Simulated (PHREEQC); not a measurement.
PHREEQC input (ion-association model, wateq4f.dat):

```
SOLUTION_SPECIES
  PO4-3 + 3H+ = H3PO4  # constants of phreeqc.dat
    -log_k 21.721
    -delta_h -10.1 kJ
SOLUTION 1
  temp 25
  units mol/kgw
  pH 7 charge
  C(4) 0.0046
  K 0.021536
  S(6) 0.000168
  P 0.012
END
```

Output (species under 1e-08 mol/kgw left out):

```
Initial solution 1.

-----------------------------Solution composition------------------------------

	Elements           Molality       Moles

	C(4)              4.600e-03   4.600e-03
	K                 2.154e-02   2.154e-02
	P                 1.200e-02   1.200e-02
	S(6)              1.680e-04   1.680e-04

----------------------------Description of solution----------------------------

                                       pH  =   6.920      Charge balance
                                       pe  =   4.000
                        Activity of water  =   0.999
                 Ionic strength (mol/kgw)  =   2.690e-02
                       Mass of water (kg)  =   1.000e+00
                 Total alkalinity (eq/kg)  =   9.200e-03
                       Total CO2 (mol/kg)  =   4.600e-03
                       Temperature (°C)  =  25.00
                  Electrical balance (eq)  =   6.940e-11
 Percent error, 100*(Cat-|An|)/(Cat+|An|)  =   0.00
                               Iterations  =   6
                                  Total H  = 1.110347e+02
                                  Total O  = 5.556782e+01

----------------------------Distribution of species----------------------------

                                               Log       Log       Log    mole V
   Species          Molality    Activity  Molality  Activity     Gamma  cm³/mol

   H+              1.368e-07   1.201e-07    -6.864    -6.920    -0.056      0.00
   OH-             9.794e-08   8.329e-08    -7.009    -7.079    -0.070     (0)
   H2O             5.551e+01   9.994e-01     1.744    -0.000     0.000     18.07
C(4)          4.600e-03
   HCO3-           3.734e-03   3.216e-03    -2.428    -2.493    -0.065     (0)
   CO2             8.638e-04   8.692e-04    -3.064    -3.061     0.003     (0)
   CO3-2           2.281e-06   1.256e-06    -5.642    -5.901    -0.259     (0)
K             2.154e-02
   K+              2.140e-02   1.822e-02    -1.670    -1.739    -0.070     (0)
   KHPO4-          1.201e-04   1.034e-04    -3.921    -3.985    -0.065     (0)
   KSO4-           1.256e-05   1.082e-05    -4.901    -4.966    -0.065     (0)
P             1.200e-02
   H2PO4-          6.538e-03   5.632e-03    -2.185    -2.249    -0.065     (0)
   HPO4-2          5.342e-03   2.911e-03    -2.272    -2.536    -0.264     (0)
   KHPO4-          1.201e-04   1.034e-04    -3.921    -3.985    -0.065     (0)
   H3PO4           9.899e-08   9.960e-08    -7.004    -7.002     0.003     (0)
   PO4-3           4.281e-08   1.093e-08    -7.368    -7.962    -0.593     (0)
S(6)          1.680e-04
   SO4-2           1.554e-04   8.451e-05    -3.808    -4.073    -0.265     (0)
   KSO4-           1.256e-05   1.082e-05    -4.901    -4.966    -0.065     (0)

------------------------------Saturation indices-------------------------------

  Phase               SI** log IAP   log K(298 K,   1 atm)

  CO2(g)           -1.59     -3.06   -1.47  CO2
  H2(g)           -21.84    -24.99   -3.15  H2
  H2O(g)           -1.51     -0.00    1.51  H2O
  O2(g)           -39.51    -42.40   -2.89  O2

**For a gas, SI = log10(fugacity). Fugacity = pressure * phi / 1 atm.
  For ideal gases, phi = 1.
```

Precipitation was switched off in this run. H3PO4, which wateq4f.dat lacks, is added to it with the constant of phreeqc.dat. Rows of some solids may be left out of the saturation table. The pe isn't typed and stays at its default of 4, so the indices of metals, sulfur and redox gases mean little.
